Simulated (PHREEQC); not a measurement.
Make-up at 20 °C: 0.026 mmol/kgw Pb(NO3)2 and 3 mmol/kgw Na2SO4. It is in equilibrium with CO2 at log p = -3.5 (atm). Otherwise closed; pH follows from the charge balance.

Equilibrium calculation in PHREEQC: ion-association model, phreeqc.dat.

### Question
Give the saturation index SI = log(IAP/K) of Anglesite (PbSO4), Pb(OH)2 (Pb(OH)2), Cerussite (PbCO3), before anything precipitates. Which could form?

### Answer
Anglesite +0.11; Pb(OH)2 -2.00; Cerussite -2.15. Supersaturated: Anglesite. (pH 5.67.)

A positive SI says that a solid can form, not how fast.
